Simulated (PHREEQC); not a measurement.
Predominance of Mn at 25 °C: total Mn 3e-06 mol/kgw, Cl 0.03, in an inert sodium salt; pH is set by adding NaOH or an inert acid, and the ionic strength runs from 0.091 to 0.62 mol/kgw over the map. No CO2 enters from the air. The second axis is log10 of total C(4) in mol/kgw; Mn is present as Mn(2), closed to oxygen. Only these solids could form: Rhodochrosite, Pyrochroite.  Each point names the form that holds most of the Mn.

The numbers come from PHREEQC with the ion-association model, wateq4f.dat.

```
log total C(4) | pH from 1 to 13 in steps of 0.75
    -1 | aaaaaaaddbbbbbbcc
 -1.42 | aaaaaaaaabbbbbbcc
 -1.83 | aaaaaaaaabbbbbbcc
 -2.25 | aaaaaaaaaabbbbbcc
 -2.67 | aaaaaaaaaabbbbccc
 -3.08 | aaaaaaaaaaabbbccc
  -3.5 | aaaaaaaaaaabbbccc
 -3.92 | aaaaaaaaaaaabbccc
 -4.33 | aaaaaaaaaaaaaaccc
 -4.75 | aaaaaaaaaaaaaaccc
 -5.17 | aaaaaaaaaaaaaaccc
 -5.58 | aaaaaaaaaaaaaaccc
    -6 | aaaaaaaaaaaaaaccc
```

Key: a = Mn+2, b = Rhodochrosite (solid), c = Pyrochroite (solid), d = MnHCO3+.

Phases and species missing from the database can't appear, and slow reactions may keep a real system off this map.
